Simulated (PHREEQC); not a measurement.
Make-up at 20 °C: 0.14 mol CuSO4, 0.00014 mol HCl and 0.00011 mol H3BO3 per kg of water. Closed to the air; pH follows from the charge balance.

Computed with PHREEQC (ion-association model, wateq4f.dat).

Question: Give the saturation index SI = log(IAP/K) of Chalcanthite (CuSO4:5H2O), Cu(OH)2 (Cu(OH)2), Brochantite (Cu4(OH)6SO4), Antlerite (Cu3(OH)4SO4), Tenorite (CuO), Atacamite (Cu2(OH)3Cl), before anything precipitates. Which could form?

Answer: Chalcanthite -0.77; Cu(OH)2 -1.92; Brochantite +1.98; Antlerite +2.12; Tenorite -0.90; Atacamite -2.08. Supersaturated: Brochantite, Antlerite. (pH 4.30.)
